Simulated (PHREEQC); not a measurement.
Predominance of Pb at 40 °C: total Pb 0.0002 mol/kgw, in an inert sodium salt; pH is set by adding NaOH or an inert acid, and the ionic strength runs from 0.011 to 0.44 mol/kgw over the map. No CO2 enters from the air. The second axis is log10 of total F in mol/kgw; Pb is present as Pb, under 0.21 atm of O2. The run lets PbF2, Litharge precipitate or redissolve, and no other solid.  Each point names the form that holds most of the Pb.

Computed with PHREEQC (ion-association model, wateq4f.dat).

```
log total F | pH from 1 to 9 in steps of 0.67
    -1 | a  a  a  a  c  c  c  c  c  c  c  b  b
 -1.33 | a  a  a  a  a  a  a  a  a  a  a  b  b
 -1.67 | a  a  a  a  a  a  a  a  a  a  a  b  b
    -2 | a  a  a  a  a  a  a  a  a  a  a  b  b
 -2.33 | a  a  a  a  a  a  a  a  a  a  a  b  b
 -2.67 | a  a  a  a  a  a  a  a  a  a  a  b  b
    -3 | a  a  a  a  a  a  a  a  a  a  a  b  b
 -3.33 | a  a  a  a  a  a  a  a  a  a  a  b  b
 -3.67 | a  a  a  a  a  a  a  a  a  a  a  b  b
    -4 | a  a  a  a  a  a  a  a  a  a  a  b  b
 -4.33 | a  a  a  a  a  a  a  a  a  a  a  b  b
 -4.67 | a  a  a  a  a  a  a  a  a  a  a  b  b
    -5 | a  a  a  a  a  a  a  a  a  a  a  b  b
```

Key: a = Pb+2, b = Pb3(OH)4+2, c = PbF2 (solid).

Phases and species missing from the database can't appear, and slow reactions may keep a real system off this map. At this temperature some constants are extrapolated from 25 °C, and those without enthalpy data are left unchanged.
